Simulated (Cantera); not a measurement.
Input (Python, Cantera) and output of one run.

```python
import numpy as np
import cantera as ct

gas_names = """
    NF3 N2
""".split()
cond_names = """
    Ca(a) Ca(b) Ca(L) CaF2(a) CaF2(b) CaF2(L)
""".split()


# ... load() reads the species with a 1 bar reference pressure and builds the phases ...
species = {s.name: s for s in load("nasa_gas.yaml", gas_names) + load("nasa_condensed.yaml", cond_names)}
# Each term lists the table entries of one substance; the one whose range holds T is used.
reactions = {
    '2 NF3(g) + 3 Ca = N2(g) + 3 CaF2':
        [(-2, ['NF3']), (-3, ['Ca(a)', 'Ca(b)', 'Ca(L)']), (1, ['N2']), (3, ['CaF2(a)', 'CaF2(b)', 'CaF2(L)'])],
}


def pick(names, T):
    return next(species[n] for n in names if species[n].thermo.min_temp <= T <= species[n].thermo.max_temp)


results = []
for label, terms in reactions.items():
    print(label)
    print("     T/K   dH/kJ  dS/(J/K)   dG/kJ   log10 K")
    for T in [1725, 1775, 1825, 1875, 1925, 1975]:
        used = [(nu, pick(names, T)) for nu, names in terms]
        dH = sum(nu * s.thermo.h(T) for nu, s in used) / 1e6
        dS = sum(nu * s.thermo.s(T) for nu, s in used) / 1e3
        dG = dH - T * dS / 1e3
        logK = -dG * 1e6 / (ct.gas_constant * T * np.log(10))
        results.append((label, T, dH, dS, dG, logK, [s.name for _, s in used]))
        print(f"{T:8g} {dH:8.1f} {dS:8.1f} {dG:8.1f} {logK:8.2f}")
```

Result:

```
2 NF3(g) + 3 Ca = N2(g) + 3 CaF2
     T/K   dH/kJ  dS/(J/K)   dG/kJ   log10 K
    1725  -3255.6   -128.0  -3034.8    91.90
    1775  -3253.1   -126.5  -3028.5    89.12
    1825  -3250.5   -125.1  -3022.2    86.50
    1875  -3248.0   -123.8  -3016.0    84.02
    1925  -3245.5   -122.4  -3009.8    81.67
    1975  -3243.0   -121.2  -3003.7    79.44
```

Source: NASA polynomial tables (part measured, part estimated), evaluated in Cantera. Condensed species are held in their standard states even where they would react or evaporate.
